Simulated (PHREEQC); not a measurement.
Geothermal or formation water: speciation

Synthetic water in mg/L, 15 °C, pH 7.62, pe 12.1:

```csv
constituent,mg/L
Na,2380
K,15.7
Ca,465
Mg,116
Cl,4450
S(6) as SO4,566
Alkalinity as HCO3,9.27
Si as SiO2,52.2
Sr,122
Ba,2.75
Cd,6.82
```

Valence states are taken as typed.

The numbers come from PHREEQC with the ion-association model, phreeqc.dat.

Precipitation was switched off in this run.

Question: What specific conductance, charge-balance error does the model give?

Answer: specific conductance 10700 µS/cm; charge-balance error 0.8 %.

Question: In which forms is Ca present?

Answer: Ca+2 93 %, CaSO4 6.8 % of the Ca.

The solution is supersaturated, for example in Barite, Celestite, so a real one may precipitate; this is no full list. Complexes and solids missing from the database can't appear.
